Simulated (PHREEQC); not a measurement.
CaCl2 is added in steps, without added water, to 1 kg of water holding 0.0019 mol/kgw Cu(NO3)2 and 0.094 mol/kgw NaCl, at 25 °C. O2 is buffered at 0.21 atm. CO2 from the air is kept out. Only these solids could form: Portlandite, Cu(OH)2, Atacamite, Cu2(OH)3NO3, Halite.

Base run: PHREEQC, ion-association model, wateq4f.dat. Each further column changes one thing. The table gives pH.

```tsv
CaCl2 added (mol)	base	NaCl from 0.094 to 0.103 mol/kgw	NaCl replaced by NaAlO2 at the same molality
0	4.94	4.94	12.58
0.007344	4.94	4.94	12.57
0.01322	4.94	4.94	12.56
0.02056	4.94	4.94	12.53
0.02644	4.94	4.94	12.50
0.03378	4.94	4.94	12.46
0.03966	4.94	4.94	12.43
0.047	4.94	4.94	12.40
```

 The database's constant for dissolved Cu(OH)2 is higher than later reviews accept. Solids allowed in the column 'NaCl replaced by NaAlO2 at the same molality': Portlandite, Boehmite, Cu(OH)2, Atacamite, Cu2(OH)3NO3, Halite.
